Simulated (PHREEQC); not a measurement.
PHREEQC input (Pitzer model, pitzer.dat):

```
SOLUTION 1
  temp 20
  units mol/kgw
  pH 7 charge
  Cl 1.696
  Mg 0.75
  Sr 0.098
END
```

Output (species under 1e-12 mol/kgw left out):

```
Initial solution 1.

-----------------------------Solution composition------------------------------

	Elements           Molality       Moles

	Cl                1.696e+00   1.696e+00
	Mg                7.500e-01   7.500e-01
	Sr                9.800e-02   9.800e-02

----------------------------Description of solution----------------------------

                                       pH  =   6.147      Charge balance
                                       pe  =   4.000
    Specific Conductance (µS/cm,  20°C)  = 76151
                        Density (g/cm³)  =   1.06714
                               Volume (L)  =   1.01856
                        Activity of water  =   0.953
                 Ionic strength (mol/kgw)  =   2.544e+00
                       Mass of water (kg)  =   1.000e+00
                 Total alkalinity (eq/kg)  =   9.925e-17
                       Temperature (°C)  =  20.00
                  Electrical balance (eq)  =  -1.537e-13
 Percent error, 100*(Cat-|An|)/(Cat+|An|)  =  -0.00
                               Iterations  =   9
                         Gamma iterations  =   4
                      Osmotic coefficient  =   1.04998
                         Density of water  =   0.99820
                                  Total H  = 1.110124e+02
                                  Total O  = 5.550622e+01

----------------------------Distribution of species----------------------------

                                                    MacInnes  MacInnes
                                MacInnes       Log       Log       Log    mole V
   Species          Molality    Activity  Molality  Activity     Gamma  cm³/mol

   H+              5.075e-07   7.128e-07    -6.295    -6.147     0.148      0.00
   OH-             5.444e-08   9.153e-09    -7.264    -8.038    -0.774     -0.15
   H2O             5.551e+01   9.530e-01     1.744    -0.021     0.000     18.05
Cl            1.696e+00
   Cl-             1.696e+00   9.579e-01     0.229    -0.019    -0.248     19.26
Mg            7.500e-01
   Mg+2            7.500e-01   3.555e-01    -0.125    -0.449    -0.324    -19.23
   MgOH+           4.530e-07   4.734e-07    -6.344    -6.325     0.019     (0)
Sr            9.800e-02
   Sr+2            9.800e-02   3.632e-02    -1.009    -1.440    -0.431    -15.14

------------------------------Saturation indices-------------------------------

  Phase               SI** log IAP   log K(293 K,   1 atm)

  Bischofite       -5.27     -0.61    4.65  MgCl2:6H2O
  Brucite          -5.59    -16.53  -10.94  Mg(OH)2
  H2O(g)           -1.65     -0.02    1.63  H2O
  MgCl2_2H2O      -15.51     -0.53   14.98  MgCl2:2H2O
  MgCl2_4H2O       -7.65     -0.57    7.08  MgCl2:4H2O

**For a gas, SI = log10(fugacity). Fugacity = pressure * phi / 1 atm.
  For ideal gases, phi = 1.
```

This is a speciation only: nothing precipitates in the calculation. Rows of some solids may be left out of the saturation table. The pe isn't typed and stays at its default of 4, so the indices of metals, sulfur and redox gases mean little.
